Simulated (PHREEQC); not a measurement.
Consider water at 90 °C with 0.00042 mol/kgw HF, 0.0082 mol/kgw NH4HF2 and 0.0057 mol/kgw (NH4)2SiF6. Closed to the air; pH follows from the charge balance.

Computed with PHREEQC (ion-association model, phreeqc.dat).

Task: Give the saturation index SI = log(IAP/K) of Chalcedony (SiO2), SiO2(a) (SiO2), Quartz (SiO2), before anything precipitates. Which could form?

Result: Chalcedony -0.43; SiO2(a) -1.09; Quartz -0.17. All of them are undersaturated. (pH 3.63.)

At this temperature some constants are extrapolated from 25 °C, and those without enthalpy data are left unchanged. SiF6-2 is the database's only silicon fluoride.
